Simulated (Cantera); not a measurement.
# Gas-phase reforming

A perfectly stirred reactor is fed with CH4 : CO2 : N2 = 1 : 1.4 : 0.01 (molar parts), at 560000 Pa; it is held at 1598 K, and followed from long to short residence time.

Cantera simulation using GRI-Mech 3.0 (53 species, 325 reactions); the numbers are that mechanism's predictions, not measurements.

| τ (s) | x CH4 | x CO2 | x O2 | x OH | x HCO |
|---|---|---|---|---|---|
| 13 | 0.0359 | 0.0578 | <1e-12 | 1.72e-7 | 3.69e-8 |
| 1.8 | 0.0525 | 0.101 | 1.54e-12 | 2.81e-7 | 2.70e-8 |
| 0.27 | 0.0818 | 0.183 | 4.12e-12 | 3.87e-7 | 1.48e-8 |
| 0.039 | 0.189 | 0.366 | 6.94e-12 | 2.46e-7 | 5.11e-9 |
| 0.0057 | 0.336 | 0.536 | 2.24e-12 | 5.74e-8 | 1.68e-9 |
| 0.00083 | 0.401 | 0.577 | <1e-12 | 9.06e-9 | 1.26e-9 |
| 0.00012 | 0.413 | 0.581 | <1e-12 | 2.02e-9 | 2.33e-10 |
x: mole fraction; the columns are a selection and need not sum to one.
